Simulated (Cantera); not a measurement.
Predominance diagram of Cr at 1325 K against the partial pressures of O₂ and N₂ (log10, bar). Cantera with NASA thermochemical tables; ideal gases at 1 bar, condensed phases pure. Candidates: Cr(s), CrN(s), Cr₂N(s), Cr₂O₃(s). Only these pure phases compete in this equilibrium. 

Q: Which phase is stable at these pairs, and which metal-bearing vapour leads over it? (-11.3, -8.4); (0, 0); (-17.8, -5.6); (-30.8, -5.6); (-22.7, -5.6); (-30.8, -1.4); (-22.7, -1.4)

A: 
| log p(O₂) | log p(N₂) | phase | chief vapour | log p (bar) |
|---|---|---|---|---|
| -11.3 | -8.4 | Cr₂O₃(s) | CrO₂ | -13.6 |
| 0 | 0 | Cr₂O₃(s) | CrO₃ | -7.6 |
| -17.8 | -5.6 | Cr₂O₃(s) | Cr | -10.2 |
| -30.8 | -5.6 | Cr(s) | Cr | -8.0 |
| -22.7 | -5.6 | Cr(s) | Cr | -8.0 |
| -30.8 | -1.4 | Cr₂N(s) | Cr | -8.3 |
| -22.7 | -1.4 | Cr₂N(s) | Cr | -8.3 |
